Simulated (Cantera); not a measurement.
# Reactions in the system N-O-Zr

Standard-state values (1 bar) from the NASA 1993 polynomials, evaluated with Cantera. Values are per mole of reaction as written; species without (g) are pure solids or liquids, kept so even where they would boil at 1 bar. ZrN: taken at fixed stoichiometry.

5 NO₂(g) + 3 ZrN → 3 ZrO₂(g) + 4 N₂O(g)

| T (K) | ΔH° (kJ) | ΔS° (J/K) | ΔG° (kJ) | log10 K |
|---|---|---|---|---|
| 1598 | 351.9 | 338.1 | -188.4 | 6.16 |
| 1748 | 344.8 | 333.9 | -238.8 | 7.13 |
| 1898 | 337.3 | 329.8 | -288.5 | 7.94 |
| 2048 | 329.3 | 325.7 | -337.7 | 8.61 |
| 2198 | 320.7 | 321.6 | -386.2 | 9.18 |
| 2348 | 311.5 | 317.6 | -434.2 | 9.66 |
| 2498 | 301.8 | 313.6 | -481.5 | 10.07 |
| 2648 | 291.5 | 309.6 | -528.3 | 10.42 |

4 N(g) + ZrO₂(g) → 2 N₂O(g) + Zr

```tsv
T (K)	ΔH° (kJ)	ΔS° (J/K)	ΔG° (kJ)	log10 K	condensed phases
1598	-1442.0	-419.0	-772.5	25.25	Zr(β)
1748	-1440.4	-418.0	-709.7	21.21	Zr(β)
1898	-1438.5	-417.0	-647.1	17.81	Zr(β)
2048	-1436.1	-415.8	-584.6	14.91	Zr(β)
2198	-1412.1	-404.4	-523.1	12.43	Zr(l)
2348	-1408.3	-402.8	-462.6	10.29	Zr(l)
2498	-1404.5	-401.2	-402.2	8.41	Zr(l)
2648	-1400.6	-399.7	-342.2	6.75	Zr(l)
```
